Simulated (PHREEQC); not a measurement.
PHREEQC input (ion-association model, wateq4f.dat):

```
SOLUTION 1
  temp 25
  units mol/kgw
  pH 7 charge
  F 0.018245
  N(-3) 0.002445
  Si 0.0012
END
```

Output (species under 1e-08 mol/kgw left out):

```
Initial solution 1.

-----------------------------Solution composition------------------------------

	Elements           Molality       Moles

	F                 1.825e-02   1.825e-02
	N(-3)             2.445e-03   2.445e-03
	Si                1.200e-03   1.200e-03

----------------------------Description of solution----------------------------

                                       pH  =   2.630      Charge balance
                                       pe  =   4.000
                        Activity of water  =   1.000
                 Ionic strength (mol/kgw)  =   6.173e-03
                       Mass of water (kg)  =   1.000e+00
                 Total alkalinity (eq/kg)  =  -1.580e-02
                       Temperature (°C)  =  25.00
                  Electrical balance (eq)  =  -1.060e-15
 Percent error, 100*(Cat-|An|)/(Cat+|An|)  =  -0.00
                               Iterations  =   9
                                  Total H  = 1.110332e+02
                                  Total O  = 5.550622e+01

----------------------------Distribution of species----------------------------

                                               Log       Log       Log    mole V
   Species          Molality    Activity  Molality  Activity     Gamma  cm³/mol

   H+              2.528e-03   2.346e-03    -2.597    -2.630    -0.033      0.00
   H2O             5.551e+01   9.997e-01     1.744    -0.000     0.000     18.07
F             1.825e-02
   HF              8.056e-03   8.068e-03    -2.094    -2.093     0.001     (0)
   F-              2.496e-03   2.293e-03    -2.603    -2.640    -0.037     (0)
   SiF6-2          1.200e-03   8.653e-04    -2.921    -3.063    -0.142     (0)
   H2F2            1.694e-04   1.696e-04    -3.771    -3.771     0.001     (0)
   HF2-            7.727e-05   7.100e-05    -4.112    -4.149    -0.037     (0)
N(-3)         2.445e-03
   NH4+            2.445e-03   2.249e-03    -2.612    -2.648    -0.036     (0)
Si            1.200e-03
   SiF6-2          1.200e-03   8.653e-04    -2.921    -3.063    -0.142     (0)
   H4SiO4          1.294e-07   1.296e-07    -6.888    -6.887     0.001     (0)

------------------------------Saturation indices-------------------------------

  Phase               SI** log IAP   log K(298 K,   1 atm)

  Chalcedony       -3.34     -6.89   -3.55  SiO2
  Cristobalite     -3.30     -6.89   -3.59  SiO2
  H2(g)           -13.26    -16.41   -3.15  H2
  H2O(g)           -1.51     -0.00    1.51  H2O
  NH3(g)          -11.03     -9.26    1.77  NH3
  O2(g)           -56.67    -59.56   -2.89  O2
  Quartz           -2.91     -6.89   -3.98  SiO2
  Silicagel        -3.87     -6.89   -3.02  SiO2
  SiO2(a)          -4.18     -6.89   -2.71  SiO2

**For a gas, SI = log10(fugacity). Fugacity = pressure * phi / 1 atm.
  For ideal gases, phi = 1.
```

This is a speciation only: nothing precipitates in the calculation. Complexes and solids missing from the database can't appear. SiF6-2 is the database's only silicon fluoride. Rows of some solids may be left out of the saturation table. The pe isn't typed and stays at its default of 4, so the indices of metals, sulfur and redox gases mean little.
